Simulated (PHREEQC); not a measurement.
A made-up water analysis in mmol/kgw, 20 °C, pH 6.32, pe 9:

| constituent | mmol/kgw |
|---|---|
| Na | 0.0122 |
| K | 0.0649 |
| Ca | 0.0529 |
| Mg | 0.0102 |
| Cl | 0.0647 |
| S(6) | 0.029 |
| Alkalinity (meq/kgw) | 0.0749 |
| Ba | 0.000376 |
| Cd | 0.000225 |

Valence states are taken as typed.

Equilibrium calculation in PHREEQC: ion-association model, phreeqc.dat.

Each row changes one thing in this solution. No solid was allowed to form.

```json
[
 {"case": "as made", "CO2 (mol/kgw)": "8.52e-5", "HCO3- (mol/kgw)": "7.53e-5", "CaSO4 (mol/kgw)": "2.21e-7", "MgSO4 (mol/kgw)": "5.13e-8", "CaHCO3+ (mol/kgw)": "4.30e-8", "KSO4- (mol/kgw)": "1.11e-8", "SI of Barite (BaSO4)": "-1.15", "SI of Otavite (CdCO3)": "-2.78"},
 {"case": "all concentrations times 4 at the same typed pH", "CO2 (mol/kgw)": "0.000333", "HCO3- (mol/kgw)": "0.000300", "CaSO4 (mol/kgw)": "2.96e-6", "MgSO4 (mol/kgw)": "6.83e-7", "CaHCO3+ (mol/kgw)": "6.30e-7", "KSO4- (mol/kgw)": "1.61e-7", "SI of Barite (BaSO4)": "-0.03", "SI of Otavite (CdCO3)": "-1.63"},
 {"case": "temperature from 20 to 80 °C at the same typed pH", "CO2 (mol/kgw)": "7.62e-5", "HCO3- (mol/kgw)": "7.47e-5", "CaSO4 (mol/kgw)": "3.16e-7", "MgSO4 (mol/kgw)": "1.85e-7", "CaHCO3+ (mol/kgw)": "6.78e-8", "KSO4- (mol/kgw)": "2.67e-8", "SI of Barite (BaSO4)": "-1.55", "SI of Otavite (CdCO3)": "-2.54"},
 {"case": "Mg from 0.0102 to 0.0306 mmol/kgw", "CO2 (mol/kgw)": "8.50e-5", "HCO3- (mol/kgw)": "7.53e-5", "CaSO4 (mol/kgw)": "2.19e-7", "MgSO4 (mol/kgw)": "1.52e-7", "CaHCO3+ (mol/kgw)": "4.28e-8", "KSO4- (mol/kgw)": "1.10e-8", "SI of Barite (BaSO4)": "-1.15", "SI of Otavite (CdCO3)": "-2.78"},
 {"case": "Mg from 0.0102 to 0.0051 mmol/kgw", "CO2 (mol/kgw)": "8.52e-5", "HCO3- (mol/kgw)": "7.53e-5", "CaSO4 (mol/kgw)": "2.22e-7", "MgSO4 (mol/kgw)": "2.57e-8", "CaHCO3+ (mol/kgw)": "4.30e-8", "KSO4- (mol/kgw)": "1.11e-8", "SI of Barite (BaSO4)": "-1.15", "SI of Otavite (CdCO3)": "-2.77"}
]
```

At this temperature some constants are extrapolated from 25 °C, and those without enthalpy data are left unchanged.
